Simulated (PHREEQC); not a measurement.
**Spent oxide etchant**

Dissolve 0.017 mol HF, 0.001 mol H2SiF6, 0.055 mol H3PO4, 0.0016 mol HCl and 0.03 mol CO2 per kg of water at 15 °C. Closed to the air; pH follows from the charge balance.

Computed with PHREEQC (ion-association model, wateq4f.dat).

```json
{
 "pH": "1.72",
 "ionic_strength": "0.0227 mol/kgw",
 "total_alkalinity": "-79.6 meq/kg"
}
```

| species | molality | activity | log γ |
|---|---|---|---|
| H3PO4 | 0.0377 | 0.0379 | 0.002 |
| CO2 | 0.0300 | 0.0302 | 0.002 |
| H+ | 0.0217 | 0.0192 | -0.052 |
| H2PO4- | 0.0174 | 0.0151 | -0.060 |
| HF | 0.0146 | 0.0147 | 0.002 |
| Cl- | 0.00160 | 0.00138 | -0.064 |
| SiF6-2 | 0.00100 | 0.000572 | -0.243 |
| H2F2 | 0.000797 | 0.000802 | 0.002 |
| F- | 0.000705 | 0.000608 | -0.064 |
| HF2- | 3.64e-5 | 3.14e-5 | -0.064 |
| HCO3- | 6.84e-7 | 5.97e-7 | -0.060 |
| HPO4-2 | 8.06e-8 | 4.61e-8 | -0.243 |

Precipitation was switched off in this run. wateq4f.dat counts part of the HF as a dimer, H2F2, which phreeqc.dat doesn't know; its constant is uncertain. H3PO4, which wateq4f.dat lacks, is added to it with the constant of phreeqc.dat. SiF6-2 is the database's only silicon fluoride.
